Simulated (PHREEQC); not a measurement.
Part of a PHREEQC output (ion-association model, wateq4f.dat) (species under 1e-09 mol/kgw left out):

```
Initial solution 1.

-----------------------------Solution composition------------------------------

	Elements           Molality       Moles

	B                 5.100e-03   5.100e-03
	F                 2.044e-02   2.044e-02
	K                 2.400e-03   2.400e-03
	N(-3)             4.400e-05   4.400e-05
	Na                5.100e-03   5.100e-03
	Si                1.200e-03   1.200e-03

----------------------------Description of solution----------------------------

                                       pH  =   3.438      Charge balance
                                       pe  =   4.000
                        Activity of water  =   1.000
                 Ionic strength (mol/kgw)  =   9.079e-03
                       Mass of water (kg)  =   1.000e+00
                 Total alkalinity (eq/kg)  =  -1.290e-02
                       Temperature (°C)  =  25.00
                  Electrical balance (eq)  =  -2.716e-14
 Percent error, 100*(Cat-|An|)/(Cat+|An|)  =  -0.00
                               Iterations  =   7
                                  Total H  = 1.110238e+02
                                  Total O  = 5.551539e+01

----------------------------Distribution of species----------------------------

                                               Log       Log       Log    mole V
   Species          Molality    Activity  Molality  Activity     Gamma  cm³/mol

   H+              3.982e-04   3.649e-04    -3.400    -3.438    -0.038      0.00
   H2O             5.551e+01   9.997e-01     1.744    -0.000     0.000     18.07
B             5.100e-03
   H3BO3           2.603e-03   2.609e-03    -2.584    -2.584     0.001     (0)
   BF4-            1.723e-03   1.553e-03    -2.764    -2.809    -0.045     (0)
   BF3OH-          4.093e-04   3.689e-04    -3.388    -3.433    -0.045     (0)
   BF2(OH)2-       3.612e-04   3.256e-04    -3.442    -3.487    -0.045     (0)
   BF(OH)3-        3.262e-06   2.940e-06    -5.487    -5.532    -0.045     (0)
   H2BO3-          4.564e-09   4.114e-09    -8.341    -8.386    -0.045     (0)
F             2.044e-02
   F-              3.131e-03   2.831e-03    -2.504    -2.548    -0.044     (0)
   BF4-            1.723e-03   1.553e-03    -2.764    -2.809    -0.045     (0)
   HF              1.546e-03   1.549e-03    -2.811    -2.810     0.001     (0)
   SiF6-2          1.144e-03   7.768e-04    -2.942    -3.110    -0.168     (0)
   BF3OH-          4.093e-04   3.689e-04    -3.388    -3.433    -0.045     (0)
   BF2(OH)2-       3.612e-04   3.256e-04    -3.442    -3.487    -0.045     (0)
   HF2-            1.862e-05   1.683e-05    -4.730    -4.774    -0.044     (0)
   NaF             7.507e-06   7.523e-06    -5.125    -5.124     0.001     (0)
   H2F2            6.243e-06   6.256e-06    -5.205    -5.204     0.001     (0)
   BF(OH)3-        3.262e-06   2.940e-06    -5.487    -5.532    -0.045     (0)
K             2.400e-03
   K+              2.400e-03   2.170e-03    -2.620    -2.663    -0.044     (0)
N(-3)         4.400e-05
   NH4+            4.400e-05   3.985e-05    -4.357    -4.400    -0.043     (0)
Na            5.100e-03
   Na+             5.092e-03   4.618e-03    -2.293    -2.336    -0.043     (0)
   NaF             7.507e-06   7.523e-06    -5.125    -5.124     0.001     (0)
Si            1.200e-03
   SiF6-2          1.144e-03   7.768e-04    -2.942    -3.110    -0.168     (0)
   H4SiO4          5.603e-05   5.615e-05    -4.252    -4.251     0.001     (0)

------------------------------Saturation indices-------------------------------

  Phase               SI** log IAP   log K(298 K,   1 atm)

  Chalcedony       -0.70     -4.25   -3.55  SiO2
  Cristobalite     -0.66     -4.25   -3.59  SiO2
  H2(g)           -14.88    -18.03   -3.15  H2
  H2O(g)           -1.51     -0.00    1.51  H2O
  NH3(g)          -11.98    -10.21    1.77  NH3
  O2(g)           -53.44    -56.33   -2.89  O2
  Quartz           -0.27     -4.25   -3.98  SiO2
  Silicagel        -1.23     -4.25   -3.02  SiO2
  SiO2(a)          -1.54     -4.25   -2.71  SiO2

**For a gas, SI = log10(fugacity). Fugacity = pressure * phi / 1 atm.
  For ideal gases, phi = 1.
```

Q: What share of the B does its main species hold, and what mean charge does dissolved B carry?

A: H3BO3 holds 51 % of the B; over all its species the charge per B is -0.49.

This is a speciation only: nothing precipitates in the calculation. Complexes and solids missing from the database can't appear. SiF6-2 is the database's only silicon fluoride. Real BF4- forms and hydrolyses slowly; the run takes it at equilibrium. Rows of some solids may be left out of the saturation table. The pe isn't typed and stays at its default of 4, so the indices of metals, sulfur and redox gases mean little.
